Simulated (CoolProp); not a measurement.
A simple Rankine cycle with isopentane: condensing at 304.15 K, boiler at 0.35 MPa, turbine inlet 357.4 K, turbine efficiency 0.6, pump efficiency 0.6, no recuperator. Each further row changes one setting.

Computed with CoolProp (reference Helmholtz-energy equation of state, Lemmon 2006). It is a short technical equation, of lower accuracy than the large ones.

```tsv
case	thermal efficiency (%)	net work (kJ/kg)	heat in (kJ/kg)	turbine exit temperature (K)	volume ratio over the turbine
as stated	(withheld)	24.7	430	(withheld)	(withheld)
turbine inlet 377.4 K	5.6	26.5	(withheld)	360.2	3.11
condensing temperature 296.15 K	6.9	(withheld)	(withheld)	(withheld)	4.12
boiler pressure 0.245 MPa	4.0	17.5	434	345.8	2.17
turbine efficiency 0.5	4.8	20.5	430	342.0	3.15
```

### Question
Some entries are withheld; supply them.

### Answer

- as stated, thermal efficiency (%): 5.7
- as stated, turbine exit temperature (K): 339.7
- as stated, volume ratio over the turbine: 3.13
- turbine inlet 377.4 K, heat in (kJ/kg): 471
- condensing temperature 296.15 K, net work (kJ/kg): 30.7
- condensing temperature 296.15 K, heat in (kJ/kg): 448
- condensing temperature 296.15 K, turbine exit temperature (K): 335.9
